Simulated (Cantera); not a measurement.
An adiabatic, constant-pressure homogeneous reactor starts with CH₄ : O₂ : N₂ = 1 : 0.909 : 3.42 (molar parts), equivalence ratio 2.2, at 1650 K and 8.60 bar.

Cantera simulation using GRI-Mech 3.0 (53 species, 325 reactions); the numbers are that mechanism's predictions, not measurements.

x: mole fraction; the columns are a selection and need not sum to one.

```csv
t (s),T (K),x CH₄,x O₂,x H₂O₂,x C₂H₆,x CH₂CO,x H₂
3.00e-6,1650,0.188,0.171,6.86e-7,1.15e-6,1.58e-11,1.74e-5
9.54e-6,1650,0.187,0.170,1.06e-6,5.34e-5,[?],0.000107
3.04e-5,1659,0.183,0.168,3.17e-6,0.000794,[?],0.00105
9.65e-5,2587,0.00147,3.42e-6,5.78e-9,3.11e-7,[?],0.175
0.000307,2569,1.90e-8,2.69e-6,4.43e-9,<1e-12,1.16e-10,0.195
0.000977,2570,1.71e-9,2.74e-6,4.49e-9,<1e-12,3.47e-12,0.194
0.00311,2571,1.65e-9,2.75e-6,4.51e-9,<1e-12,3.35e-12,0.194
0.00988,2571,1.65e-9,2.76e-6,4.51e-9,<1e-12,3.34e-12,0.194
0.0314,2571,1.65e-9,2.76e-6,4.51e-9,<1e-12,3.34e-12,0.194
0.100,2571,1.65e-9,2.76e-6,4.51e-9,<1e-12,3.34e-12,0.194
```

Task: Fill in the missing entries.

Result: 
- 9.54e-6, x CH₂CO: 1.01e-8
- 3.04e-5, x CH₂CO: 2.19e-6
- 9.65e-5, x CH₂CO: 2.85e-5
